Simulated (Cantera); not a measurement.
Source: NASA polynomial tables (part measured, part estimated), evaluated in Cantera. Values are per mole of reaction as written; species without (g) are pure solids or liquids, kept so even where they would boil at 1 bar. ZrN: taken at fixed stoichiometry.

NH₃(g) + 3 N₂O(g) + 7 Zr → 7 ZrN + 3 OH(g)

| T (K) | ΔH° (kJ) | ΔS° (J/K) | ΔG° (kJ) | log10 K | condensed phases |
|---|---|---|---|---|---|
| 1125 | -2605.9 | -245.1 | -2330.1 | 108.19 | Zr(α), ZrN(s) |
| 1175 | -2632.1 | -268.3 | -2316.9 | 103.00 | Zr(β), ZrN(s) |
| 1225 | ? | ? | ? | ? | Zr(β), ZrN(s) |
| 1275 | -2627.7 | -264.6 | -2290.3 | 93.83 | Zr(β), ZrN(s) |
| 1325 | -2625.4 | -262.9 | -2277.1 | 89.77 | Zr(β), ZrN(s) |
| 1375 | ? | ? | ? | ? | Zr(β), ZrN(s) |
| 1425 | -2621.0 | -259.7 | -2251.0 | 82.51 | Zr(β), ZrN(s) |
| 1475 | -2618.8 | -258.2 | -2238.0 | 79.25 | Zr(β), ZrN(s) |
| 1525 | -2616.7 | -256.8 | -2225.1 | 76.21 | Zr(β), ZrN(s) |
| 1575 | ? | ? | ? | ? | Zr(β), ZrN(s) |

Some entries are withheld; supply them.


- 1225, ΔH° (kJ): -2629.9
- 1225, ΔS° (J/K): -266.4
- 1225, ΔG° (kJ): -2303.6
- 1225, log10 K: 98.22
- 1375, ΔH° (kJ): -2623.2
- 1375, ΔS° (J/K): -261.3
- 1375, ΔG° (kJ): -2264.0
- 1375, log10 K: 86.00
- 1575, ΔH° (kJ): -2614.6
- 1575, ΔS° (J/K): -255.4
- 1575, ΔG° (kJ): -2212.3
- 1575, log10 K: 73.37
